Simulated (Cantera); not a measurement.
A perfectly stirred reactor is fed with C2H6 : O2 : N2 = 0.002 : 0.029 : 1 (molar parts), equivalence ratio 0.24, at 360000 Pa; it is held at 1075 K, and followed from long to short residence time.

Cantera simulation using GRI-Mech 3.0 (53 species, 325 reactions); the numbers are that mechanism's predictions, not measurements.

**Question.** Predict: x(C2H6) at τ = 1.70 s; x(O2) at τ = 1.70 s; x(CO) at τ = 1.70 s; x(H) at τ = 1.70 s; x(C2H6) at τ = 16.0 ms; x(O2) at τ = 16.0 ms; x(CO) at τ = 16.0 ms; x(H) at τ = 16.0 ms.

**Answer.** 
* **x(C2H6) at τ = 1.70 s**: 1.28e-5
* **x(O2) at τ = 1.70 s**: 0.0218
* **x(CO) at τ = 1.70 s**: 0.000559
* **x(H) at τ = 1.70 s**: 1.32e-8
* **x(C2H6) at τ = 16.0 ms**: 0.000366
* **x(O2) at τ = 16.0 ms**: 0.0256
* **x(CO) at τ = 16.0 ms**: 0.00126
* **x(H) at τ = 16.0 ms**: 2.14e-7
